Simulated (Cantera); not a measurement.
Source: NASA polynomial tables (part measured, part estimated), evaluated in Cantera. Values are per mole of reaction as written; species without (g) are pure solids or liquids, kept so even where they would boil at 1 bar. VN, VO: taken at fixed stoichiometry.

2 N(g) + VO2(g) = 2 NO(g) + V, with ΔH° = -530.2 kJ and ΔS° = -121.5 J/K at 300 K.

How far is the shortcut ΔG° ≈ ΔH°(300 K) − T·ΔS°(300 K) from the full temperature-dependent value at 1048, 1248, 1448, 1648, 1848, 2048 K?


```
T (K)  shortcut (kJ)  full (kJ)  difference (kJ)  difference in log10 K
-----  -------------  ---------  ---------------  ---------------------
1048          -402.9     -401.3             -1.6                   0.08
1248          -378.6     -376.5             -2.1                   0.09
1448          -354.3     -351.8             -2.6                   0.09
1648          -330.0     -327.2             -2.8                   0.09
1848          -305.7     -302.9             -2.8                   0.08
2048          -281.5     -278.9             -2.6                   0.07
```
The shortcut ignores the heat-capacity change of the reaction.
